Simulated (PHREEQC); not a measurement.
Predominance of Mn at 25 °C: total Mn 7e-06 mol/kgw, in an inert sodium salt; pH is set by adding NaOH or an inert acid, and the ionic strength runs from 0.010 to 0.41 mol/kgw over the map. No CO2 enters from the air. The second axis is log10 of total C(4) in mol/kgw; Mn is present as Mn(2), closed to oxygen. Solids allowed: Rhodochrosite, Pyrochroite. Others were left out.  Each point names the form that holds most of the Mn.

The numbers come from PHREEQC with the ion-association model, wateq4f.dat.

Q: Which form predominates at each of these points? (1) pH 10.75, log total C(4) -2.33; (2) pH 12, log total C(4) -4.67; (3) pH 2, log total C(4) -2; (4) pH 2.62, log total C(4) -4.33; (5) pH 8.88, log total C(4) -2.33; (6) pH 12, log total C(4) -5.

A: (1) Rhodochrosite (solid); (2) Pyrochroite (solid); (3) Mn+2; (4) Mn+2; (5) Rhodochrosite (solid); (6) Pyrochroite (solid).

Phases and species missing from the database can't appear, and slow reactions may keep a real system off this map.
